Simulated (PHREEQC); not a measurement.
## Brine: an equilibrium model

Solution (20 °C): 0.0036 mol MgSO4, 0.00022 mol CaCl2, 0.24 mol LiCl and 0.013 mol Al(NO3)3 per kg of water. Closed to the air; pH follows from the charge balance.

The numbers come from PHREEQC with the ion-association model, phreeqc.dat.

**Question.** Give the saturation index SI = log(IAP/K) of Gibbsite (Al(OH)3), Gypsum (CaSO4:2H2O), Al(OH)3(a) (Al(OH)3), before anything precipitates. Which could form?

**Answer.** Gibbsite +0.09; Gypsum -3.10; Al(OH)3(a) -2.65. Supersaturated: Gibbsite. (pH 3.81.)

A positive SI says that a solid can form, not how fast.
